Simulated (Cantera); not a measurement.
A closed system holds: 1 mol CCl₄, equilibrated at 3200 K and 0.610 bar.

Method: chemical equilibrium by Gibbs-energy minimisation in Cantera with the NASA 1993 tables (ideal gas, pure condensed phases). Candidate condensed phases: C; 14 gas species. The tables' values for CCl are old estimates; treat these amounts as uncertain. The numbers say what is thermodynamically allowed, not how fast it happens.

Problem. What is the equilibrium state?

Solution. 
```
Property           Result
--------------  ---------
x(Cl)               0.991
x(C₃)             0.00375
x(Cl₂)            0.00344
x(C)             0.000494
x(C₂)            0.000397
x(C₂Cl₂)         0.000253
x(CCl)           0.000170
x(C₅)            0.000121
x(CCl₂)           4.77e-5
n(C(graphite))  0.944 mol
gas amount      4.004 mol
```
